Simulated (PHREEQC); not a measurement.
PHREEQC input (ion-association model, wateq4f.dat):

```
SOLUTION 1
  temp 42
  units mol/kgw
  pH 7 charge
  S(6) 0.14041
  Fe(2) 0.00041
END
```

Output (species under 1e-10 mol/kgw left out):

```
Initial solution 1.

-----------------------------Solution composition------------------------------

	Elements           Molality       Moles

	Fe(2)             4.100e-04   4.100e-04
	S(6)              1.404e-01   1.404e-01

----------------------------Description of solution----------------------------

                                       pH  =   0.903      Charge balance
                                       pe  =   4.000
                        Activity of water  =   0.995
                 Ionic strength (mol/kgw)  =   1.741e-01
                       Mass of water (kg)  =   1.000e+00
                 Total alkalinity (eq/kg)  =  -2.800e-01
                       Temperature (°C)  =  42.00
                  Electrical balance (eq)  =   1.996e-14
 Percent error, 100*(Cat-|An|)/(Cat+|An|)  =   0.00
                               Iterations  =   9
                                  Total H  = 1.112924e+02
                                  Total O  = 5.606786e+01

----------------------------Distribution of species----------------------------

                                               Log       Log       Log    mole V
   Species          Molality    Activity  Molality  Activity     Gamma  cm³/mol

   H+              1.565e-01   1.249e-01    -0.805    -0.903    -0.098      0.00
   H2O             5.551e+01   9.949e-01     1.744    -0.002     0.000     18.17
Fe(2)         4.100e-04
   Fe+2            2.201e-04   7.288e-05    -3.657    -4.137    -0.480     (0)
   FeHSO4+         1.062e-04   7.916e-05    -3.974    -4.101    -0.127     (0)
   FeSO4           8.374e-05   8.717e-05    -4.077    -4.060     0.017     (0)
S(6)          1.404e-01
   HSO4-           1.234e-01   9.035e-02    -0.909    -1.044    -0.135     (0)
   SO4-2           1.684e-02   5.012e-03    -1.774    -2.300    -0.526     (0)
   FeHSO4+         1.062e-04   7.916e-05    -3.974    -4.101    -0.127     (0)
   FeSO4           8.374e-05   8.717e-05    -4.077    -4.060     0.017     (0)

------------------------------Saturation indices-------------------------------

  Phase               SI** log IAP   log K(315 K,   1 atm)

  H2(g)            -9.81    -13.03   -3.22  H2
  H2O(g)           -1.10     -0.00    1.09  H2O
  Melanterite      -4.43     -6.45   -2.03  FeSO4:7H2O
  O2(g)           -58.15    -61.14   -2.99  O2

**For a gas, SI = log10(fugacity). Fugacity = pressure * phi / 1 atm.
  For ideal gases, phi = 1.
```

No solid was allowed to form. Away from 25 °C the constants follow the database's enthalpies or fits; those with neither stay at their 25 °C values. Rows of some solids may be left out of the saturation table. The pe isn't typed and stays at its default of 4, so the indices of metals, sulfur and redox gases mean little. Solids whose constants lack an enthalpy keep their 25 °C log K in the table.
